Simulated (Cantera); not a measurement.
A Cantera script and what it prints.

```python
import numpy as np
import cantera as ct

gas_names = """
    Fe FeO Fe(OH)2 H HO2 H2 H2O H2O2 H2S H2SO4 O OH O2 O3 S SH SO SO2 SO3 S2 S2O S8
""".split()
cond_names = """
    Fe(a) Fe(c) Fe(d) Fe(L) FeO(s) FeO(L) Fe(OH)2(s) Fe(OH)3(s) FeS(a) FeS(b) FeS(c) FeS(L) FeSO4(s)
    FeS2(s) Fe2O3(s) Fe2S3O12(s) Fe3O4(s) H2O(s) H2O(L) H2SO4(L) S(cr1) S(cr2) S(L)
""".split()


# ... load() reads the species with a 1 bar reference pressure and builds the phases ...
atoms = {
    'FeS2': {'Fe': 1, 'S': 2},
    'H2S': {'H': 2, 'S': 1},
    'H2O': {'H': 2, 'O': 1},
    'SO2': {'S': 1, 'O': 2},
}
top_T = {'FeSO4(s)': 950, 'FeS2(s)': 1010, 'Fe2O3(s)': 1830, 'Fe2S3O12(s)': 1100, 'Fe3O4(s)': 1870}  # K; cautious upper limits of use, not melting points


# ... equilibrate(T, P, feed) seeds the gas with the atoms and calls Mixture.equilibrate('TP', solver="vcs", rtol=1e-11, max_steps=5000) ...
results = []
P = 1333.22  # Pa
for T in [750, 800, 850, 900, 950, 1000, 1050, 1100, 1150, 1200, 1250, 1300, 1350]:
    for m in [0.46, 0.6, 0.8, 1.1, 1.4, 1.8, 2.4, 3.2, 4.2, 5.6]:
        feed = {'FeS2': 1, 'H2S': 0.34, 'H2O': m, 'SO2': 0.091}  # mol
        mix = equilibrate(T, P, feed)
        results.append((T, P, feed, dict(zip(mix.species_names, mix.species_moles))))

for T, P, feed, n in results:
    print(f"{T:7g} {feed['H2O']:10.4g}  " + (" + ".join(c for c in cond_names if n.get(c, 0) > 1e-12) or "gas only"))
```

Output:

```
    750       0.46  FeS2(s)
    750        0.6  FeS2(s)
    750        0.8  FeS2(s)
    750        1.1  FeS2(s)
    750        1.4  FeS2(s)
    750        1.8  FeS2(s)
    750        2.4  FeS2(s)
    750        3.2  FeS2(s)
    750        4.2  FeS2(s)
    750        5.6  FeS2(s)
    800       0.46  FeS2(s)
    800        0.6  FeS2(s)
    800        0.8  FeS2(s)
    800        1.1  FeS2(s)
    800        1.4  FeS2(s)
    800        1.8  FeS2(s)
    800        2.4  FeS2(s)
    800        3.2  FeS2(s)
    800        4.2  FeS2(s)
    800        5.6  FeS(c) + FeS2(s)
    850       0.46  FeS2(s)
    850        0.6  FeS2(s)
    850        0.8  FeS(c) + FeS2(s)
    850        1.1  FeS(c) + FeS2(s)
    850        1.4  FeS(c) + FeS2(s)
    850        1.8  FeS(c) + FeS2(s)
    850        2.4  FeS(c) + FeS2(s)
    850        3.2  FeS(c)
    850        4.2  FeS(c)
    850        5.6  FeS(c)
    900       0.46  FeS(c)
    900        0.6  FeS(c)
    900        0.8  FeS(c)
    900        1.1  FeS(c)
    900        1.4  FeS(c)
    900        1.8  FeS(c)
    900        2.4  FeS(c)
    900        3.2  FeS(c)
    900        4.2  FeS(c)
    900        5.6  FeS(c)
    950       0.46  FeS(c)
    950        0.6  FeS(c)
    950        0.8  FeS(c)
    950        1.1  FeS(c)
    950        1.4  FeS(c)
    950        1.8  FeS(c)
    950        2.4  FeS(c)
    950        3.2  FeS(c)
    950        4.2  FeS(c)
    950        5.6  FeS(c)
   1000       0.46  FeS(c)
   1000        0.6  FeS(c)
   1000        0.8  FeS(c)
   1000        1.1  FeS(c)
   1000        1.4  FeS(c)
   1000        1.8  FeS(c)
   1000        2.4  FeS(c)
   1000        3.2  FeS(c)
   1000        4.2  FeS(c)
   1000        5.6  FeS(c)
   1050       0.46  FeS(c)
   1050        0.6  FeS(c)
   1050        0.8  FeS(c)
   1050        1.1  FeS(c)
   1050        1.4  FeS(c)
   1050        1.8  FeS(c)
   1050        2.4  FeS(c)
   1050        3.2  FeS(c)
   1050        4.2  FeS(c)
   1050        5.6  FeS(c)
   1100       0.46  FeS(c)
   1100        0.6  FeS(c)
   1100        0.8  FeS(c)
   1100        1.1  FeS(c)
   1100        1.4  FeS(c)
   1100        1.8  FeS(c)
   1100        2.4  FeS(c)
   1100        3.2  FeS(c)
   1100        4.2  FeS(c)
   1100        5.6  FeS(c)
   1150       0.46  FeS(c)
   1150        0.6  FeS(c)
   1150        0.8  FeS(c)
   1150        1.1  FeS(c)
   1150        1.4  FeS(c)
   1150        1.8  FeS(c)
   1150        2.4  FeS(c)
   1150        3.2  FeS(c)
   1150        4.2  FeS(c)
   1150        5.6  FeS(c)
   1200       0.46  FeS(c)
   1200        0.6  FeS(c)
   1200        0.8  FeS(c)
   1200        1.1  FeS(c)
   1200        1.4  FeS(c)
   1200        1.8  FeS(c)
   1200        2.4  FeS(c)
   1200        3.2  FeS(c)
   1200        4.2  FeS(c)
   1200        5.6  FeS(c)
   1250       0.46  FeS(c)
   1250        0.6  FeS(c)
   1250        0.8  FeS(c)
   1250        1.1  FeS(c)
   1250        1.4  FeS(c)
   1250        1.8  FeS(c)
   1250        2.4  FeS(c)
   1250        3.2  FeS(c)
   1250        4.2  FeS(c)
   1250        5.6  FeS(c)
   1300       0.46  FeS(c)
   1300        0.6  FeS(c)
   1300        0.8  FeS(c)
   1300        1.1  FeS(c)
   1300        1.4  FeS(c)
   1300        1.8  FeS(c)
   1300        2.4  FeS(c)
   1300        3.2  FeS(c)
   1300        4.2  FeS(c)
   1300        5.6  FeS(c)
   1350       0.46  FeS(c)
   1350        0.6  FeS(c)
   1350        0.8  FeS(c)
   1350        1.1  FeS(c)
   1350        1.4  FeS(c)
   1350        1.8  FeS(c)
   1350        2.4  FeS(c)
   1350        3.2  FeS(c)
   1350        4.2  FeS(c)
   1350        5.6  FeS(c)
```

Method: chemical equilibrium by Gibbs-energy minimisation in Cantera with the NASA 1993 tables (ideal gas, pure condensed phases). FeS: taken at fixed stoichiometry.
